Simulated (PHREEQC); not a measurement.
# Reverse-osmosis permeate: speciation

Model water analysis in mg/L, 30 °C, pH 6.31, pe 9.3:

```
constituent           mg/L
------------------  ------
Na                    2.14
K                     11.5
Ca                    4.72
Mg                   0.712
Cl                     7.2
S(6) as SO4           15.8
Alkalinity as HCO3    8.48
Sr                  0.0452
Si as SiO2          0.0082
Ba                    2.46
```

Na is adjusted to close the charge balance.
Valence states are taken as typed.

The numbers come from PHREEQC with the ion-association model, phreeqc.dat.

```
Item                      Result
--------------  ----------------
ionic strength  0.000982 mol/kgw
```

```tsv
species	molality	activity	log γ
K+	0.000294	0.000284	-0.016
Cl-	0.000203	0.000196	-0.016
SO4-2	0.000160	0.000139	-0.061
CO2	0.000140	0.000140	0.000
HCO3-	0.000139	0.000134	-0.015
Ca+2	0.000115	9.99e-5	-0.061
Na+	4.59e-5	4.43e-5	-0.015
Mg+2	2.83e-5	2.46e-5	-0.061
Ba+2	1.69e-5	1.46e-5	-0.062
CaSO4	2.55e-6	2.56e-6	0.000
BaSO4	1.02e-6	1.02e-6	0.000
MgSO4	9.08e-7	9.08e-7	0.000
H+	5.07e-7	4.90e-7	-0.015
```

Precipitation was switched off in this run. The solution is supersaturated, for example in Barite, so a real one may precipitate; this is no full list.
